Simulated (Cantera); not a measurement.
A freely propagating, adiabatic, planar premixed flame of CH4 : C2H6 : O2 : N2 = 1 : 0.14 : 2.71 : 10.2 (molar parts), equivalence ratio 0.92, unburnt at 348 K and 1.70 bar; mixture-averaged transport, grid criteria slope 0.08 and curve 0.16, no radiation.

Computed with Cantera and GRI-Mech 3.0 (53 species, 325 reactions). Burning velocities carry a grid error of a few per cent, more on coarse grids.

### Question
What does this change do: inlet temperature 348 to 723 K?

### Answer
```json
[
 {"quantity": "laminar burning velocity", "before": "38.7 cm/s", "after": "164 cm/s"},
 {"quantity": "thermal thickness", "before": "0.287 mm", "after": "0.193 mm"},
 {"quantity": "peak x(H2O2)", "before": "5.61e-5", "after": "2.86e-5"},
 {"quantity": "peak x(CH2O)", "before": "0.00126", "after": "0.00146"}
]
```
